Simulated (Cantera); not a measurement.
Standard-state values (1 bar) from the NASA 1993 polynomials, evaluated with Cantera. Values are per mole of reaction as written; species without (g) are pure solids or liquids, kept so even where they would boil at 1 bar.

**Question.** Between 300 and 998 K, where is each reaction favourable under standard conditions?
- H2(g) + 2 HgO → H2O2(g) + 2 Hg(g)

**Answer.** 
- H2(g) + 2 HgO → H2O2(g) + 2 Hg(g): ΔG° is 74 kJ at 300 K and -125 kJ at 998 K; it changes sign between 300 and 598 K. ΔH° is 139 kJ and ΔS° 264 J/K at 998 K.
